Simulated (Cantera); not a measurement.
Charge: 1 mol Si, 0.39 mol Br2, 0.055 mol N2, at 1073 K and 1.00 bar.

Method: chemical equilibrium by Gibbs-energy minimisation in Cantera with the NASA 1993 tables (ideal gas, pure condensed phases). Candidate condensed phases: Br2, Si, Si3N4; 13 gas species. N2 is the only nitrogen source here; it is nearly inert below about 1500 K, so the nitride shown seldom forms there in practice. Mutual solubility and eutectic melting of coexisting phases are not modelled. The tables' values for SiBr3 are old estimates; treat these amounts as uncertain. Equilibrium is a limit: real reactors are often held back by kinetics, nucleation or transport.

Base state: SiBr4 0.988, SiBr3 0.00636, SiBr2 0.00596 (mole fractions); condensed: Si(s) + Si3N4(s).

Q: What changes in the equilibrium state with this change: temperature from 1073 K to 1125 K?

A: 
| species | before | after |
|---|---|---|
| SiBr4 | 0.988 | 0.976 |
| SiBr2 | 0.00596 | 0.0128 |
| SiBr3 | 0.00636 | 0.0109 |
| Si(s), mol | 0.722 | 0.721 |
| Si3N4(s), mol | 0.0275 | 0.0275 |

Q: What changes in the equilibrium state with this change: temperature from 1073 K to 725 K?

A: 
```json
[
 {"species": "SiBr4", "before": "0.988", "after": "1.000"},
 {"species": "SiBr3", "before": "0.00636", "after": "1.96e-5"},
 {"species": "SiBr2", "before": "0.00596", "after": "1.76e-6"},
 {"species": "Si(s), mol", "before": "0.722", "after": "0.722"},
 {"species": "Si3N4(s), mol", "before": "0.0275", "after": "0.0275"}
]
```
